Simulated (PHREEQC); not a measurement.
PHREEQC input (ion-association model, wateq4f.dat):

```
SOLUTION 1
  temp 11
  units mol/kgw
  pH 7 charge
  N(5) 0.62506
  Pb 0.28
  Na 0.065
  Zn 3e-05
END
```

Output (species under 1e-10 mol/kgw left out):

```
Initial solution 1.

-----------------------------Solution composition------------------------------

	Elements           Molality       Moles

	N(5)              6.251e-01   6.251e-01
	Na                6.500e-02   6.500e-02
	Pb                2.800e-01   2.800e-01
	Zn                3.000e-05   3.000e-05

----------------------------Description of solution----------------------------

                                       pH  =   4.128      Charge balance
                                       pe  =   4.000
                        Activity of water  =   0.986
                 Ionic strength (mol/kgw)  =   5.561e-01
                       Mass of water (kg)  =   1.000e+00
                 Total alkalinity (eq/kg)  =   1.185e-16
                       Temperature (°C)  =  11.00
                  Electrical balance (eq)  =   5.281e-16
 Percent error, 100*(Cat-|An|)/(Cat+|An|)  =   0.00
                               Iterations  =   8
                                  Total H  = 1.110126e+02
                                  Total O  = 5.738149e+01

----------------------------Distribution of species----------------------------

                                               Log       Log       Log    mole V
   Species          Molality    Activity  Molality  Activity     Gamma  cm³/mol

   H+              9.747e-05   7.453e-05    -4.011    -4.128    -0.117      0.00
   H2O             5.551e+01   9.865e-01     1.744    -0.006     0.000     18.02
N(5)          6.251e-01
   NO3-            4.505e-01   2.747e-01    -0.346    -0.561    -0.215     (0)
   PbNO3+          1.745e-01   1.294e-01    -0.758    -0.888    -0.130     (0)
Na            6.500e-02
   Na+             6.500e-02   4.637e-02    -1.187    -1.334    -0.147     (0)
Pb            2.800e-01
   PbNO3+          1.745e-01   1.294e-01    -0.758    -0.888    -0.130     (0)
   Pb+2            1.053e-01   3.186e-02    -0.978    -1.497    -0.519     (0)
   Pb2OH+3         8.639e-05   5.864e-06    -4.064    -5.232    -1.168     (0)
   PbOH+           1.109e-05   8.222e-06    -4.955    -5.085    -0.130     (0)
Zn            3.000e-05
   Zn+2            3.000e-05   7.456e-06    -4.523    -5.127    -0.605     (0)

------------------------------Saturation indices-------------------------------

  Phase               SI** log IAP   log K(284 K,   1 atm)

  H2(g)           -16.26    -19.34   -3.09  H2
  H2O(g)           -1.90     -0.01    1.89  H2O
  Litharge         -6.56      6.75   13.31  PbO
  Massicot         -6.76      6.75   13.52  PbO
  Minium          -40.89     36.51   77.40  Pb3O4
  O2(g)           -55.67    -58.45   -2.78  O2
  Pb(OH)2          -1.91      6.75    8.66  Pb(OH)2
  Pb2O(OH)2       -12.70     13.50   26.20  PbO:Pb(OH)2
  Pb2O3           -31.29     29.75   61.04  Pb2O3
  PbMetal         -13.75     -9.50    4.26  Pb
  PbO:0.3H2O       -6.23      6.75   12.98  PbO:0.33H2O
  Plattnerite     -28.85     23.00   51.85  PbO2
  Zincite(c)       -8.81      3.12   11.93  ZnO
  Zn(NO3)2:6H2O    -9.53     -6.29    3.24  Zn(NO3)2:6H2O
  Zn(OH)2-a        -9.33      3.12   12.45  Zn(OH)2
  Zn(OH)2-b        -8.63      3.12   11.75  Zn(OH)2
  Zn(OH)2-c        -9.08      3.12   12.20  Zn(OH)2
  Zn(OH)2-e        -8.38      3.12   11.50  Zn(OH)2
  Zn(OH)2-g        -8.59      3.12   11.71  Zn(OH)2
  ZnMetal         -40.21    -13.13   27.09  Zn
  ZnO(a)           -8.19      3.12   11.31  ZnO

**For a gas, SI = log10(fugacity). Fugacity = pressure * phi / 1 atm.
  For ideal gases, phi = 1.
```

Precipitation was switched off in this run. Species that the database lacks are ignored. Away from 25 °C the constants follow the database's enthalpies or fits; those with neither stay at their 25 °C values. Rows of some solids may be left out of the saturation table. The pe isn't typed and stays at its default of 4, so the indices of metals, sulfur and redox gases mean little. Solids whose constants lack an enthalpy keep their 25 °C log K in the table.
